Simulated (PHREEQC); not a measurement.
Part of a PHREEQC output (ion-association model, wateq4f.dat) (species under 1e-09 mol/kgw left out):

```
Initial solution 1.

-----------------------------Solution composition------------------------------

	Elements           Molality       Moles

	F                 2.218e-01   2.218e-01
	N(-3)             2.202e-01   2.202e-01
	S(6)              3.000e-01   3.000e-01
	Si                1.100e-04   1.100e-04

----------------------------Description of solution----------------------------

                                       pH  =   0.882      Charge balance
                                       pe  =   4.000
                        Activity of water  =   0.986
                 Ionic strength (mol/kgw)  =   4.144e-01
                       Mass of water (kg)  =   1.000e+00
                 Total alkalinity (eq/kg)  =  -6.015e-01
                       Temperature (°C)  =  20.00
                  Electrical balance (eq)  =  -3.525e-15
 Percent error, 100*(Cat-|An|)/(Cat+|An|)  =  -0.00
                               Iterations  =  21
                                  Total H  = 1.124944e+02
                                  Total O  = 5.670622e+01

----------------------------Distribution of species----------------------------

                                               Log       Log       Log    mole V
   Species          Molality    Activity  Molality  Activity     Gamma  cm³/mol

   H+              1.700e-01   1.312e-01    -0.770    -0.882    -0.112      0.00
   H2O             5.551e+01   9.859e-01     1.744    -0.006     0.000     18.05
F             2.218e-01
   HF              1.201e-01   1.321e-01    -0.921    -0.879     0.041     (0)
   H2F2            4.940e-02   5.434e-02    -1.306    -1.265     0.041     (0)
   F-              1.129e-03   7.336e-04    -2.947    -3.135    -0.187     (0)
   HF2-            5.489e-04   3.566e-04    -3.261    -3.448    -0.187     (0)
   SiF6-2          1.100e-04   2.556e-05    -3.959    -4.592    -0.634     (0)
N(-3)         2.202e-01
   NH4+            1.881e-01   1.378e-01    -0.726    -0.861    -0.135     (0)
   NH4SO4-         3.213e-02   2.231e-02    -1.493    -1.652    -0.158     (0)
S(6)          3.000e-01
   HSO4-           2.117e-01   1.441e-01    -0.674    -0.841    -0.167     (0)
   SO4-2           5.618e-02   1.257e-02    -1.250    -1.901    -0.650     (0)
   NH4SO4-         3.213e-02   2.231e-02    -1.493    -1.652    -0.158     (0)
Si            1.100e-04
   SiF6-2          1.100e-04   2.556e-05    -3.959    -4.592    -0.634     (0)

------------------------------Saturation indices-------------------------------

  Phase               SI** log IAP   log K(293 K,   1 atm)

  Chalcedony       -9.04    -12.65   -3.61  SiO2
  Cristobalite     -9.00    -12.65   -3.66  SiO2
  H2(g)            -9.76    -12.89   -3.13  H2
  H2O(g)           -1.65     -0.01    1.64  H2O
  NH3(g)          -11.25     -9.38    1.87  NH3
  O2(g)           -65.40    -68.25   -2.85  O2
  Quartz           -8.60    -12.65   -4.06  SiO2
  Silicagel        -9.58    -12.65   -3.07  SiO2
  SiO2(a)          -9.90    -12.65   -2.75  SiO2

**For a gas, SI = log10(fugacity). Fugacity = pressure * phi / 1 atm.
  For ideal gases, phi = 1.
```

Task: What share of the N does its main species hold, and what mean charge does dissolved N carry?

Result: NH4+ holds 85 % of the N; over all its species the charge per N is 0.71.

This is a speciation only: nothing precipitates in the calculation. Species that the database lacks are ignored. wateq4f.dat counts part of the HF as a dimer, H2F2, which phreeqc.dat doesn't know; its constant is uncertain. SiF6-2 is the database's only silicon fluoride. Rows of some solids may be left out of the saturation table. The pe isn't typed and stays at its default of 4, so the indices of metals, sulfur and redox gases mean little.
